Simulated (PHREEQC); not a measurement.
**Cooling-tower water: an equilibrium model**

A made-up water analysis in mmol/kgw, 25 °C, pH 6.44, pe 1.9: Na 5.93; K 0.567; Ca 2.6; Mg 1.26; Cl 8.78; S(6) 2.12; Alkalinity (meq/kgw) 1.5; Ba 0.06; Mn(2) 0.00536.

Na is adjusted to close the charge balance.
Valence states are taken as typed.

The numbers come from PHREEQC with the ion-association model, phreeqc.dat.

Precipitation was switched off in this run.

**Question.** What ionic strength, specific conductance does the model give?

**Answer.** ionic strength 0.0188 mol/kgw; specific conductance 1540 µS/cm.

**Question.** In which forms is S present?

**Answer.** SO4-2 79 %, CaSO4 11 %, MgSO4 7.2 %, NaSO4- 1.4 %, BaSO4 0.6 % of the S.

Examples of supersaturated solids here: Barite. Others may be too.
